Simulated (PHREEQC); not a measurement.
PHREEQC input (Pitzer model, pitzer.dat):

```
SOLUTION 1
  temp 23
  units mol/kgw
  pH 7 charge
  S(6) 3.82
  Na 0.325
  Cl 0.085
END
```

Output (species under 1e-10 mol/kgw left out):

```
Initial solution 1.

-----------------------------Solution composition------------------------------

	Elements           Molality       Moles

	Cl                8.500e-02   8.500e-02
	Na                3.250e-01   3.250e-01
	S(6)              3.820e+00   3.820e+00

----------------------------Description of solution----------------------------

                                       pH  =  -1.456      Charge balance
                                       pe  =   4.000
    Specific Conductance (µS/cm,  23°C)  = 576510
                        Density (g/cm³)  =   1.20210
                               Volume (L)  =   1.15207
                        Activity of water  =   0.793
                 Ionic strength (mol/kgw)  =   5.411e+00
                       Mass of water (kg)  =   1.000e+00
                 Total alkalinity (eq/kg)  =  -7.400e+00
                       Temperature (°C)  =  23.00
                  Electrical balance (eq)  =   1.705e-12
 Percent error, 100*(Cat-|An|)/(Cat+|An|)  =   0.00
                               Iterations  =  28
                         Gamma iterations  =   7
                      Osmotic coefficient  =   1.50086
                         Density of water  =   0.99754
                                  Total H  = 1.184124e+02
                                  Total O  = 7.078622e+01

----------------------------Distribution of species----------------------------

                                                    MacInnes  MacInnes
                                MacInnes       Log       Log       Log    mole V
   Species          Molality    Activity  Molality  Activity     Gamma  cm³/mol

   H+              4.333e+00   2.859e+01     0.637     1.456     0.819      0.00
   H2O             5.551e+01   7.933e-01     1.744    -0.101     0.000     18.06
Cl            8.500e-02
   Cl-             8.500e-02   5.078e-02    -1.071    -1.294    -0.224     19.95
Na            3.250e-01
   Na+             3.250e-01   8.108e-01    -0.488    -0.091     0.397      1.07
S(6)          3.820e+00
   HSO4-           3.067e+00   2.306e+00     0.487     0.363    -0.124     41.83
   SO4-2           7.531e-01   8.947e-04    -0.123    -3.048    -2.925     25.58

------------------------------Saturation indices-------------------------------

  Phase               SI** log IAP   log K(296 K,   1 atm)

  H2O(g)           -1.66     -0.10    1.55  H2O
  Halite           -2.96     -1.39    1.58  NaCl
  Mirabilite       -2.91     -4.24   -1.33  Na2SO4:10H2O
  Thenardite       -2.94     -3.23   -0.29  Na2SO4

**For a gas, SI = log10(fugacity). Fugacity = pressure * phi / 1 atm.
  For ideal gases, phi = 1.
```

This is a speciation only: nothing precipitates in the calculation. In brines, pH and single-ion activities rest on the MacInnes convention. Rows of some solids may be left out of the saturation table. The pe isn't typed and stays at its default of 4, so the indices of metals, sulfur and redox gases mean little.
